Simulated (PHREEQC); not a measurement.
Synthetic water in mg/kgw, 25 °C, pH 6.9, pe 11:

```csv
constituent,mg/kgw
Na,0.024
K,0.00768
Ca,0.048
Mg,0.0156
Cl,0.0207
S(6) as SO4,0.0214
Alkalinity as HCO3,0.239
Ba,0.00145
Li,0.000145
Si as SiO2,0.0001
```

Valence states are taken as typed.

All values are PHREEQC results (ion-association model, wateq4f.dat), not measurements.

| quantity | before | after |
|---|---|---|
| HCO3- (mol/kgw) | 3.96e-6 | 4.03e-6 |
| CO2 (mol/kgw) | 1.12e-6 | 1.66e-6 |
| CO3-2 (mol/kgw) | 1.49e-9 | 9.00e-10 |
| CaHCO3+ (mol/kgw) | 5.97e-11 | 3.79e-11 |
| CaSO4 (mol/kgw) | 5.19e-11 | 4.25e-11 |
| MgSO4 (mol/kgw) | 3.27e-11 | 1.88e-11 |
| SI of Barite (BaSO4) | -4.67 | -4.28 |
| SI of Quartz (SiO2) | -4.80 | -4.48 |

Question: Which change was made?
(A) all concentrations times 4 at the same typed pH
(B) Si from 0.0001 to 0.0003 mg/kgw
(C) S(6) from 0.0214 to 0.0642 mg/kgw
(D) pH from 6.9 to 7.2 at the same alkalinity
(E) temperature from 25 to 5 °C at the same typed pH

Answer: E, temperature from 25 to 5 °C at the same typed pH

No solid was allowed to form. At this temperature some constants are extrapolated from 25 °C, and those without enthalpy data are left unchanged.
